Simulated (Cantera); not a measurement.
An adiabatic, constant-pressure homogeneous reactor starts with C2H4 : O2 : N2 = 1 : 2.5 : 9.4 (molar parts), at 1250 K and 5030 Torr. Integrator tolerance rtol = 1e-08.

Model: GRI-Mech 3.0 (53 species, 325 reactions), integrated in Cantera. GRI-Mech 3.0 was tuned for natural gas; its chemistry of ethylene as a main component is partial and can be far from experiment.

Q: What does this change do: initial temperature 1250 to 1650 K?

A: 
```json
[
 {"quantity": "time of steepest temperature rise", "before": "0.252 ms", "after": "3.56 µs"},
 {"quantity": "temperature at 2.00 s", "before": "2901 K", "after": "3066 K"},
 {"quantity": "equilibrium temperature", "before": "2901 K", "after": "3066 K"},
 {"quantity": "x(C2H4) at 2.00 s", "before": "<1e-12 (gas-phase equilibrium <1e-12)", "after": "<1e-12 (gas-phase equilibrium <1e-12)"},
 {"quantity": "x(O2) at 2.00 s", "before": "0.00599 (gas-phase equilibrium 0.00599)", "after": "0.0101 (gas-phase equilibrium 0.0101)"},
 {"quantity": "x(CH2CO) at 2.00 s", "before": "<1e-12 (gas-phase equilibrium <1e-12)", "after": "<1e-12 (gas-phase equilibrium <1e-12)"},
 {"quantity": "x(NO2) at 2.00 s", "before": "1.81e-6 (gas-phase equilibrium 1.81e-6)", "after": "3.30e-6 (gas-phase equilibrium 3.30e-6)"},
 {"quantity": "x(HO2) at 2.00 s", "before": "4.27e-6 (gas-phase equilibrium 4.27e-6)", "after": "8.12e-6 (gas-phase equilibrium 8.12e-6)"}
]
```
Above 3000 K some thermodynamic fits are extrapolated.

Q: What does this change do: initial temperature 1250 to 1475 K?

A: 
```json
[
 {"quantity": "time of steepest temperature rise", "before": "0.252 ms", "after": "8.65 µs"},
 {"quantity": "temperature at 2.00 s", "before": "2901 K", "after": "2996 K"},
 {"quantity": "equilibrium temperature", "before": "2901 K", "after": "2996 K"},
 {"quantity": "x(C2H4) at 2.00 s", "before": "<1e-12 (gas-phase equilibrium <1e-12)", "after": "<1e-12 (gas-phase equilibrium <1e-12)"},
 {"quantity": "x(O2) at 2.00 s", "before": "0.00599 (gas-phase equilibrium 0.00599)", "after": "0.00836 (gas-phase equilibrium 0.00836)"},
 {"quantity": "x(CH2CO) at 2.00 s", "before": "<1e-12 (gas-phase equilibrium <1e-12)", "after": "<1e-12 (gas-phase equilibrium <1e-12)"},
 {"quantity": "x(NO2) at 2.00 s", "before": "1.81e-6 (gas-phase equilibrium 1.81e-6)", "after": "2.64e-6 (gas-phase equilibrium 2.64e-6)"},
 {"quantity": "x(HO2) at 2.00 s", "before": "4.27e-6 (gas-phase equilibrium 4.27e-6)", "after": "6.37e-6 (gas-phase equilibrium 6.37e-6)"}
]
```
Above 3000 K some thermodynamic fits are extrapolated.
